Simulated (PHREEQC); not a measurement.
Part of a PHREEQC output (ion-association model, wateq4f.dat) (species under 1e-09 mol/kgw left out):

```
Initial solution 1.

-----------------------------Solution composition------------------------------

	Elements           Molality       Moles

	Cl                3.410e-01   3.410e-01
	N(5)              2.800e-03   2.800e-03
	Na                2.100e-02   2.100e-02
	Ni                1.614e-01   1.614e-01

----------------------------Description of solution----------------------------

                                       pH  =   5.718      Charge balance
                                       pe  =   4.000
                        Activity of water  =   0.992
                 Ionic strength (mol/kgw)  =   4.232e-01
                       Mass of water (kg)  =   1.000e+00
                 Total alkalinity (eq/kg)  =   3.413e-15
                       Temperature (°C)  =  20.00
                  Electrical balance (eq)  =   2.220e-12
 Percent error, 100*(Cat-|An|)/(Cat+|An|)  =   0.00
                               Iterations  =   5
                                  Total H  = 1.110124e+02
                                  Total O  = 5.551462e+01

----------------------------Distribution of species----------------------------

                                               Log       Log       Log    mole V
   Species          Molality    Activity  Molality  Activity     Gamma  cm³/mol

   H+              2.484e-06   1.916e-06    -5.605    -5.718    -0.113      0.00
   OH-             5.423e-09   3.514e-09    -8.266    -8.454    -0.188     (0)
   H2O             5.551e+01   9.918e-01     1.744    -0.004     0.000     18.05
Cl            3.410e-01
   Cl-             2.944e-01   1.936e-01    -0.531    -0.713    -0.182     (0)
   NiCl+           2.410e-02   1.765e-02    -1.618    -1.753    -0.135     (0)
   NiCl2           1.126e-02   1.241e-02    -1.949    -1.906     0.042     (0)
N(5)          2.800e-03
   NO3-            2.800e-03   1.764e-03    -2.553    -2.754    -0.201     (0)
Na            2.100e-02
   Na+             2.100e-02   1.501e-02    -1.678    -1.824    -0.146     (0)
Ni            1.614e-01
   Ni+2            1.260e-01   3.631e-02    -0.899    -1.440    -0.541     (0)
   NiCl+           2.410e-02   1.765e-02    -1.618    -1.753    -0.135     (0)
   NiCl2           1.126e-02   1.241e-02    -1.949    -1.906     0.042     (0)
   NiOH+           2.477e-06   1.815e-06    -5.606    -5.741    -0.135     (0)

------------------------------Saturation indices-------------------------------

  Phase               SI** log IAP   log K(293 K,   1 atm)

  Bunsenite        -2.76      9.99   12.75  NiO
  H2(g)           -19.44    -22.56   -3.13  H2
  H2O(g)           -1.65     -0.00    1.64  H2O
  Halite           -4.11     -2.54    1.57  NaCl
  Ni(OH)2          -0.43      9.99   10.42  Ni(OH)2
  O2(g)           -46.05    -48.90   -2.85  O2

**For a gas, SI = log10(fugacity). Fugacity = pressure * phi / 1 atm.
  For ideal gases, phi = 1.
```

**Question.** What share of the Cl does its main species hold, and what mean charge does dissolved Cl carry?

**Answer.** Cl- holds 86 % of the Cl; over all its species the charge per Cl is -0.79.

Precipitation was switched off in this run. Species that the database lacks are ignored. Rows of some solids may be left out of the saturation table. The pe isn't typed and stays at its default of 4, so the indices of metals, sulfur and redox gases mean little.
